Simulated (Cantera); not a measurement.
# Reactions in the system Cr-N-O

Standard-state values (1 bar) from the NASA 1993 polynomials, evaluated with Cantera. Values are per mole of reaction as written; species without (g) are pure solids or liquids, kept so even where they would boil at 1 bar.

4 CrO3(g) + 5 N2(g) → 4 CrN + 6 NO2(g)

```
T (K)  ΔH° (kJ)  ΔS° (J/K)  ΔG° (kJ)  log10 K
-----  --------  ---------  --------  -------
1398      960.0     -362.9    1467.3   -54.82
1498      966.3     -358.5    1503.4   -52.42
1598      972.9     -354.3    1539.0   -50.31
1698      979.8     -350.1    1574.2   -48.43
1798      987.0     -346.0    1609.0   -46.74
1898      994.5     -341.9    1643.4   -45.23
```

Cr2O3 + 5 NO(g) → Cr2N + 4 NO2(g)

```
T (K)  ΔH° (kJ)  ΔS° (J/K)  ΔG° (kJ)  log10 K
-----  --------  ---------  --------  -------
1398      685.6     -125.7     861.4   -32.18
1498      687.3     -124.6     873.9   -30.47
1598      689.2     -123.3     886.3   -28.97
1698      691.3     -122.0     898.5   -27.64
1798      693.7     -120.7     910.7   -26.46
1898      696.3     -119.3     922.7   -25.39
```
